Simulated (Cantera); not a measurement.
Predominance diagram of V at 1177 °C against the partial pressures of O2 and N2 (log10, bar). Standard-state values (1 bar) from the NASA 1993 polynomials, evaluated with Cantera. Candidates: V(s), VN(s), VO(s), V2O3(s), V2O4(s), V2O5(l). Only these pure phases compete in this equilibrium. VN, VO: taken at fixed stoichiometry. Not in the tables: V3O5 to V6O13, V2N.

Problem. Which phase is stable at these pairs, and which metal-bearing vapour leads over it? (-13.1, -4.3); (-4.8, -6.4); (-2.4, -13.9); (-5.9, 0); (-1.2, -9.6); (-3.6, -11.8); (0, -5.4)

Solution. 
```csv
log p(O2),log p(N2),phase,chief vapour,log p (bar)
-13.1,-4.3,V2O3(s),VO2,-9.0
-4.8,-6.4,V2O4(s),VO2,-7.6
-2.4,-13.9,V2O4(s),VO2,-7.6
-5.9,0,V2O4(s),VO2,-7.6
-1.2,-9.6,V2O5(l),VO2,-7.7
-3.6,-11.8,V2O4(s),VO2,-7.6
0,-5.4,V2O5(l),VO2,-8.0
```
